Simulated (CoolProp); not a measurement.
A single-stage vapour-compression cycle with isopentane: evaporating at 328.15 K (dew point), condensing at 382.15 K (bubble point), superheat 5 K, subcooling 5 K, compressor efficiency 0.7, no pressure losses. Each further row changes one setting.

The numbers come from the reference Helmholtz-energy equation of state, Lemmon 2006 in CoolProp. It is a short technical equation, of lower accuracy than the large ones.

```
case                              cooling COP  pressure ratio  discharge temperature (K)  refrigerating effect (kJ/kg)  volumetric capacity (kJ/m³)
--------------------------------  -----------  --------------  -------------------------  ----------------------------  ---------------------------
as stated                                3.17            3.67                      382.1                           203                         1360
evaporating temperature 333.15 K         3.67            3.19                      382.1                           211                         1610
condensing temperature 377.15 K          3.66            3.31                      377.2                           217                         1450
subcooling 10 K                          3.39            3.67                      382.1                           217                         1450
superheat 15 K                           3.29            3.67                      387.3                           222                         1430
compressor efficiency 0.6                2.72            3.67                      382.1                           203                         1360
```

The compression ends wet for: as stated; evaporating temperature 333.15 K; condensing temperature 377.15 K; subcooling 10 K; compressor efficiency 0.6.
